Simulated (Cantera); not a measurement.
Cantera run:

```python
import numpy as np
import cantera as ct

gas_names = """
    O2 CL2
""".split()
cond_names = """
    Mg(L) MgCL2(L) MgO(s)
""".split()


def load(file, names, dense=False):
    # The tables refer to 1 bar. Condensed volumes are neglected.
    table = {s.name: s for s in ct.Species.list_from_file(file)}
    out = []
    for n in names:
        d = dict(table[n].input_data)
        d["thermo"] = dict(d["thermo"], **{"reference-pressure": 1e5})
        if dense:
            d["equation-of-state"] = {"model": "constant-volume", "density": "1e6 g/cm^3"}
        out.append(ct.Species.from_dict(d))
    return out


species = {s.name: s for s in load("nasa_gas.yaml", gas_names) + load("nasa_condensed.yaml", cond_names)}
T = 1500
g = {n: (s.thermo.h(T) - T * s.thermo.s(T)) / (ct.gas_constant * T * np.log(10)) for n, s in species.items()}
valid = cond_names  # the entries whose range holds T


def stable(la, lb):
    # potentials (over RT ln 10) of the two non-metals from log10 p(O2) and log10 p(CL2) in bar
    mu = {}
    mu["O"] = (g["O2"] + la) / 2
    mu["Cl"] = (g["CL2"] + lb) / 2
    cost = {}
    for n in valid:
        c = species[n].composition
        cost[n] = (g[n] - sum(c.get(e, 0) * m for e, m in mu.items())) / c["Mg"]
    return min(cost, key=cost.get)


results = []
for lb in [0, -1.9, -3.8, -5.7, -7.6, -9.5, -11.4, -13.3, -15.2, -17.1, -19]:
    row = [stable(la, lb) for la in [-19, -18.2, -17.3, -16.5, -15.7, -14.9, -14, -13.2, -12.4, -11.6, -10.7, -9.9, -9.1, -8.3, -7.4, -6.6, -5.8, -5, -4.1, -3.3, -2.5, -1.7, -0.8, 0]]
    results.append(row)
    print(f"{lb:6.1f}  " + " ".join(f"{valid.index(n):x}" for n in row))
print("key: " + ", ".join(f"{i:x} {n}" for i, n in enumerate(valid)))
```

Result:

```
   0.0  1 1 1 1 1 1 1 1 1 1 1 1 1 1 1 1 1 1 1 1 1 1 1 2
  -1.9  1 1 1 1 1 1 1 1 1 1 1 1 1 1 1 1 1 1 2 2 2 2 2 2
  -3.8  1 1 1 1 1 1 1 1 1 1 1 1 1 1 2 2 2 2 2 2 2 2 2 2
  -5.7  1 1 1 1 1 1 1 1 1 2 2 2 2 2 2 2 2 2 2 2 2 2 2 2
  -7.6  1 1 1 1 2 2 2 2 2 2 2 2 2 2 2 2 2 2 2 2 2 2 2 2
  -9.5  2 2 2 2 2 2 2 2 2 2 2 2 2 2 2 2 2 2 2 2 2 2 2 2
 -11.4  2 2 2 2 2 2 2 2 2 2 2 2 2 2 2 2 2 2 2 2 2 2 2 2
 -13.3  2 2 2 2 2 2 2 2 2 2 2 2 2 2 2 2 2 2 2 2 2 2 2 2
 -15.2  2 2 2 2 2 2 2 2 2 2 2 2 2 2 2 2 2 2 2 2 2 2 2 2
 -17.1  2 2 2 2 2 2 2 2 2 2 2 2 2 2 2 2 2 2 2 2 2 2 2 2
 -19.0  2 2 2 2 2 2 2 2 2 2 2 2 2 2 2 2 2 2 2 2 2 2 2 2
key: 0 Mg(L), 1 MgCL2(L), 2 MgO(s)
```

Source: NASA polynomial tables (part measured, part estimated), evaluated in Cantera. Not in the tables: oxide halides.
